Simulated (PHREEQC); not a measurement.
# Geothermal or formation water: an equilibrium model

Model water analysis in mmol/kgw, 85 °C, pH 7.75:

```csv
constituent,mmol/kgw
Na,67.1
K,1.79
Ca,6.07
Mg,5.39
Cl,81.7
S(6),5.82
Alkalinity (meq/kgw),0.063
Sr,1.55
Li,0.0675
Si,0.0272
Br,0.0772
```

Valence states are taken as typed.

Model: Pitzer model, pitzer.dat, run in PHREEQC.

```yaml
ionic_strength: 0.113 mol/kgw
specific_conductance: 25200 µS/cm
density: 0.973 g/cm³
osmotic_coefficient: 0.894
charge_balance_error: 0.8 %
```

| species | molality | activity | log γ |
|---|---|---|---|
| Cl- | 0.0817 | 0.0603 | -0.132 |
| Na+ | 0.0671 | 0.0508 | -0.121 |
| Ca+2 | 0.00607 | 0.00165 | -0.565 |
| SO4-2 | 0.00582 | 0.00124 | -0.670 |
| Mg+2 | 0.00538 | 0.00162 | -0.520 |
| K+ | 0.00179 | 0.00134 | -0.127 |
| Sr+2 | 0.00155 | 0.000450 | -0.537 |
| Br- | 7.72e-5 | 5.78e-5 | -0.126 |

Precipitation was switched off in this run. Examples of supersaturated solids here: Celestite. Others may be too. Away from 25 °C the constants follow the database's enthalpies or fits; those with neither stay at their 25 °C values.
